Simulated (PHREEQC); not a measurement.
Model water analysis in mg/kgw, 18 °C, pH 7.03:

```json
[
 {"constituent": "Na", "mg/kgw": "3800"},
 {"constituent": "K", "mg/kgw": "20.4"},
 {"constituent": "Ca", "mg/kgw": "53.7"},
 {"constituent": "Mg", "mg/kgw": "299"},
 {"constituent": "Cl", "mg/kgw": "6370"},
 {"constituent": "S(6) as SO4", "mg/kgw": "276"},
 {"constituent": "Alkalinity as HCO3", "mg/kgw": "55.5"},
 {"constituent": "Si as SiO2", "mg/kgw": "56.6"},
 {"constituent": "Ba", "mg/kgw": "2.75"}
]
```

Valence states are taken as typed.

Equilibrium calculation in PHREEQC: Pitzer model, pitzer.dat.

No solid was allowed to form.

**Question.** Order these C species by the share of C that they hold, largest first: CO3-2, HCO3-, CO2.

**Answer.** HCO3- (85 %), CO2 (15 %), CO3-2 (0.13 %)

The pH is 7.03 and the ionic strength 0.206 mol/kgw. Examples of supersaturated solids here: Barite. Others may be too. Species that the database lacks are ignored.
